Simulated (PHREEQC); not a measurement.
Part of a PHREEQC output (ion-association model, phreeqc.dat) (species under 1e-09 mol/kgw left out):

```
Initial solution 1.

-----------------------------Solution composition------------------------------

	Elements           Molality       Moles

	B                 1.400e-04   1.400e-04
	Cl                1.700e-04   1.700e-04
	F                 9.500e-03   9.500e-03
	N(-3)             8.180e-03   8.180e-03
	Si                1.900e-04   1.900e-04

----------------------------Description of solution----------------------------

                                       pH  =   4.288      Charge balance
                                       pe  =   4.000
    Specific Conductance (µS/cm,  69°C)  = 2184
                        Density (g/cm³)  =   0.97852
                               Volume (L)  =   1.02232
                        Activity of water  =   1.000
                 Ionic strength (mol/kgw)  =   8.247e-03
                       Mass of water (kg)  =   1.000e+00
                 Total alkalinity (eq/kg)  =  -1.490e-03
                       Temperature (°C)  =  69.00
                  Electrical balance (eq)  =   1.256e-15
 Percent error, 100*(Cat-|An|)/(Cat+|An|)  =   0.00
                               Iterations  =  11
                                  Total H  = 1.110476e+02
                                  Total O  = 5.550731e+01

----------------------------Distribution of species----------------------------

                                               Log       Log       Log    mole V
   Species          Molality    Activity  Molality  Activity     Gamma  cm³/mol

   H+              5.640e-05   5.148e-05    -4.249    -4.288    -0.040      0.00
   OH-             3.318e-09   2.987e-09    -8.479    -8.525    -0.046     -4.11
   H2O             5.551e+01   9.997e-01     1.744    -0.000     0.000     18.42
B             1.400e-04
   H3BO3           1.102e-04   1.104e-04    -3.958    -3.957     0.001     41.40
   BF2(OH)2-       1.966e-05   1.773e-05    -4.706    -4.751    -0.045     (0)
   BF4-            5.646e-06   5.091e-06    -5.248    -5.293    -0.045     (0)
   BF3OH-          3.947e-06   3.559e-06    -5.404    -5.449    -0.045     (0)
   BF(OH)3-        5.225e-07   4.711e-07    -6.282    -6.327    -0.045     (0)
   H2BO3-          2.757e-09   2.485e-09    -8.560    -8.605    -0.045     (0)
Cl            1.700e-04
   Cl-             1.700e-04   1.531e-04    -3.770    -3.815    -0.045     17.88
F             9.500e-03
   F-              7.967e-03   7.172e-03    -2.099    -2.144    -0.046     -2.06
   HF              1.299e-03   1.302e-03    -2.886    -2.885     0.001     13.72
   HF2-            4.536e-05   4.090e-05    -4.343    -4.388    -0.045     22.58
   BF2(OH)2-       1.966e-05   1.773e-05    -4.706    -4.751    -0.045     (0)
   SiF6-2          1.138e-05   7.599e-06    -4.944    -5.119    -0.175     42.88
   BF4-            5.646e-06   5.091e-06    -5.248    -5.293    -0.045     (0)
   BF3OH-          3.947e-06   3.559e-06    -5.404    -5.449    -0.045     (0)
   BF(OH)3-        5.225e-07   4.711e-07    -6.282    -6.327    -0.045     (0)
N(-3)         8.180e-03
   NH4+            8.179e-03   7.340e-03    -2.087    -2.134    -0.047     18.19
   NH3             1.198e-06   1.200e-06    -5.922    -5.921     0.001     24.65
Si            1.900e-04
   H4SiO4          1.786e-04   1.790e-04    -3.748    -3.747     0.001     49.73
   SiF6-2          1.138e-05   7.599e-06    -4.944    -5.119    -0.175     42.88
   H3SiO4-         1.837e-09   1.656e-09    -8.736    -8.781    -0.045     27.81

------------------------------Saturation indices-------------------------------

  Phase               SI** log IAP   log K(342 K,   1 atm)

  Chalcedony       -0.64     -3.75   -3.11  SiO2
  H2(g)           -16.76    -19.89   -3.14  H2
  H2O(g)           -0.53     -0.00    0.53  H2O
  NH3(g)           -6.94     -5.92    1.02  NH3
  O2(g)           -37.13    -40.22   -3.09  O2
  Quartz           -0.33     -3.75   -3.42  SiO2
  SiO2(a)          -1.35     -3.75   -2.40  SiO2

**For a gas, SI = log10(fugacity). Fugacity = pressure * phi / 1 atm.
  For ideal gases, phi = 1.
```

### Question
What share of the F does its main species hold, and what mean charge does dissolved F carry?

### Answer
F- holds 84 % of the F; over all its species the charge per F is -0.85.

No solid was allowed to form. Species that the database lacks are ignored. Constants without temperature data keep their 25 °C values here. SiF6-2 is the database's only silicon fluoride. Real BF4- forms and hydrolyses slowly; the run takes it at equilibrium. Rows of some solids may be left out of the saturation table. The pe isn't typed and stays at its default of 4, so the indices of metals, sulfur and redox gases mean little. Solids whose constants lack an enthalpy keep their 25 °C log K in the table.
